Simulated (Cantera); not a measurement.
A closed system holds: 1 mol C2H5OH, 0.68 mol H2O, 7.3 mol N2, at 1025 °C and 0.133 bar.

Method: chemical equilibrium by Gibbs-energy minimisation in Cantera with the NASA 1993 tables (ideal gas, pure condensed phases). The numbers say what is thermodynamically allowed, not how fast it happens.

```
species            before     after
----------------  -------  --------
N2                  0.577     0.577
H2                  0.290     0.369
CO                  0.133    0.0537
CH4               8.96e-5  0.000145
CO2               1.24e-5   2.04e-6
H2O               4.77e-5   2.46e-5
HCN               8.31e-5   9.38e-5
C(graphite), mol    0.319      2.32
```
Gas species are given as mole fractions.

Task: Which change was made?
(A) H2O from 0.68 to 1.7 mol
(B) C2H5OH replaced by C3H8
(C) temperature from 1025 °C to 2425 °C
(D) H2O from 0.68 to 4.1 mol

Result: B, C2H5OH replaced by C3H8
